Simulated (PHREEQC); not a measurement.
Dissolve 0.12 mol NaHCO3 and 0.0014 mol Cs2CO3 per kg of water at 25 °C. Closed to the air; pH follows from the charge balance.

The numbers come from PHREEQC with the ion-association model, wateq4f.dat.

Task: Give the saturation index SI = log(IAP/K) of Nahcolite (NaHCO3), Natron (Na2CO3:10H2O), before anything precipitates. Which could form?

Result: Nahcolite -1.56; Natron -4.05. All of them are undersaturated. (pH 8.14.)
